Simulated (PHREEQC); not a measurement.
Part of a PHREEQC output (ion-association model, phreeqc.dat) (species under 1e-09 mol/kgw left out):

```
Initial solution 1.

-----------------------------Solution composition------------------------------

	Elements           Molality       Moles

	B                 2.800e-03   2.800e-03
	Cl                7.000e-03   7.000e-03
	F                 1.525e-02   1.525e-02
	N(-3)             1.950e-03   1.950e-03
	Si                7.500e-05   7.500e-05

----------------------------Description of solution----------------------------

                                       pH  =   2.134      Charge balance
                                       pe  =   4.000
    Specific Conductance (µS/cm,  25°C)  = 3280
                        Density (g/cm³)  =   0.99744
                               Volume (L)  =   1.00322
                        Activity of water  =   1.000
                 Ionic strength (mol/kgw)  =   1.007e-02
                       Mass of water (kg)  =   1.000e+00
                 Total alkalinity (eq/kg)  =  -2.030e-02
                       Temperature (°C)  =  25.00
                  Electrical balance (eq)  =  -2.738e-18
 Percent error, 100*(Cat-|An|)/(Cat+|An|)  =  -0.00
                               Iterations  =  17
                                  Total H  = 1.110352e+02
                                  Total O  = 5.550792e+01

----------------------------Distribution of species----------------------------

                                               Log       Log       Log    mole V
   Species          Molality    Activity  Molality  Activity     Gamma  cm³/mol

   H+              8.049e-03   7.350e-03    -2.094    -2.134    -0.039      0.00
   H2O             5.551e+01   9.996e-01     1.744    -0.000     0.000     18.07
B             2.800e-03
   BF4-            2.123e-03   1.914e-03    -2.673    -2.718    -0.045     (0)
   H3BO3           4.894e-04   4.905e-04    -3.310    -3.309     0.001     39.23
   BF3OH-          1.488e-04   1.341e-04    -3.827    -3.872    -0.045     (0)
   BF2(OH)2-       3.873e-05   3.492e-05    -4.412    -4.457    -0.045     (0)
   BF(OH)3-        1.032e-07   9.304e-08    -6.986    -7.031    -0.045     (0)
Cl            7.000e-03
   Cl-             7.000e-03   6.303e-03    -2.155    -2.200    -0.046     18.14
F             1.525e-02
   HF              5.239e-03   5.251e-03    -2.281    -2.280     0.001     12.50
   BF4-            2.123e-03   1.914e-03    -2.673    -2.718    -0.045     (0)
   F-              5.295e-04   4.764e-04    -3.276    -3.322    -0.046     -1.25
   BF3OH-          1.488e-04   1.341e-04    -3.827    -3.872    -0.045     (0)
   SiF6-2          7.405e-05   4.940e-05    -4.130    -4.306    -0.176     42.83
   BF2(OH)2-       3.873e-05   3.492e-05    -4.412    -4.457    -0.045     (0)
   HF2-            1.065e-05   9.599e-06    -4.973    -5.018    -0.045     22.13
   BF(OH)3-        1.032e-07   9.304e-08    -6.986    -7.031    -0.045     (0)
N(-3)         1.950e-03
   NH4+            1.950e-03   1.749e-03    -2.710    -2.757    -0.047     18.02
Si            7.500e-05
   SiF6-2          7.405e-05   4.940e-05    -4.130    -4.306    -0.176     42.83
   H4SiO4          9.528e-07   9.550e-07    -6.021    -6.020     0.001     52.08

------------------------------Saturation indices-------------------------------

  Phase               SI** log IAP   log K(298 K,   1 atm)

  Chalcedony       -2.47     -6.02   -3.55  SiO2
  H2(g)           -12.32    -15.42   -3.10  H2
  H2O(g)           -1.50     -0.00    1.50  H2O
  NH3(g)          -11.66     -9.87    1.80  NH3
  O2(g)           -58.65    -61.55   -2.89  O2
  Quartz           -2.04     -6.02   -3.98  SiO2
  SiO2(a)          -3.31     -6.02   -2.71  SiO2

**For a gas, SI = log10(fugacity). Fugacity = pressure * phi / 1 atm.
  For ideal gases, phi = 1.
```

Task: What share of the F does its main species hold, and what mean charge does dissolved F carry?

Result: BF4- holds 56 % of the F; over all its species the charge per F is -0.20.

No solid was allowed to form. SiF6-2 is the database's only silicon fluoride. Real BF4- forms and hydrolyses slowly; the run takes it at equilibrium. Rows of some solids may be left out of the saturation table. The pe isn't typed and stays at its default of 4, so the indices of metals, sulfur and redox gases mean little. The printed conductance leaves out ions that have no diffusion coefficient in the database.
